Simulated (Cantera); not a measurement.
Feed: 1 mol CCl4, 0.0098 mol Si, 0.029 mol CH4, equilibrated at 2302 °C and 75.0 Torr.

Cantera equilibrium calculation (NASA polynomials, part measured and part estimated; ideal gas, pure solids and liquids). Candidate condensed phases: C, C6H6, C7H8, C8H18, Si, SiC; 109 gas species. The tables' values for SiCl3, SiCl are old estimates; treat these amounts as uncertain. Kinetics and transport are ignored.

Base state: Cl 0.963, HCl 0.0290, Cl2 0.00553, SiCl2 0.00202, SiCl3 0.000390, H 0.000254, C2Cl2 6.14e-5, SiCl4 4.38e-5 (mole fractions); condensed: C(graphite).

What changes in the equilibrium state with this change: temperature from 2302 °C to 877 °C?


```csv
species,before,after
Cl2,0.00553,0.930
HCl,0.0290,0.0564
Cl,0.963,0.00836
SiCl4,4.38e-5,0.00477
SiCl2,0.00202,<1e-9
SiCl3,0.000390,<1e-9
H,0.000254,<1e-9
CCl4,<1e-9,0.000147
"C(graphite), mol",1.03,1.03
```
Gases not in the tables: chlorinated aromatics.

What changes in the equilibrium state with this change: temperature from 2302 °C to 1675 °C?


```tsv
species	before	after
Cl	0.963	0.790
Cl2	0.00553	0.172
HCl	0.0290	0.0343
SiCl4	4.38e-5	0.00280
C3	1.54e-5	<1e-9
SiCl	1.03e-5	<1e-9
H	0.000254	4.16e-7
SiCl2	0.00202	3.37e-6
SiCl3	0.000390	8.70e-5
C(graphite), mol	1.03	1.03
```
The tables' values for SiCl3 are old estimates; treat these amounts as uncertain.
